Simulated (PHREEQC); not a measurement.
Consider water at 25 °C with 0.29 mol HF, 5.2e-05 mol NH4F and 3.4e-05 mol H3PO4 per kg of water. It is in equilibrium with CO2 at log p = -1 (atm). Otherwise closed; pH follows from the charge balance.

Equilibrium calculation in PHREEQC: ion-association model, phreeqc.dat.

Each row changes one thing in this solution. No solid was allowed to form.

| case | pH | ionic strength (mol/kgw) | HF (mol/kgw) | F- (mol/kgw) | HF2- (mol/kgw) | H3PO4 (mol/kgw) |
|---|---|---|---|---|---|---|
| as made | 1.73 | 0.0212 | 0.258 | 0.0107 | 0.0106 | 2.40e-5 |
| H3PO4 from 3.4e-05 to 3.4e-06 mol/kgw | 1.73 | 0.0212 | 0.258 | 0.0107 | 0.0106 | ___ |
| NH4F left out | 1.73 | 0.0212 | 0.258 | 0.0106 | 0.0106 | 2.40e-5 |
| HF replaced by KHF2 at the same molality | 2.98 | 0.291 | 0.173 | 0.176 | 0.115 | ___ |
| HF from 0.29 to 0.319 mol/kgw | 1.69 | 0.0229 | 0.284 | 0.0110 | ___ | 2.45e-5 |

Fill in the missing entries.


- H3PO4 from 3.4e-05 to 3.4e-06 mol/kgw, H3PO4 (mol/kgw): 2.40e-6
- HF replaced by KHF2 at the same molality, H3PO4 (mol/kgw): 3.19e-6
- HF from 0.29 to 0.319 mol/kgw, HF2- (mol/kgw): 0.0120
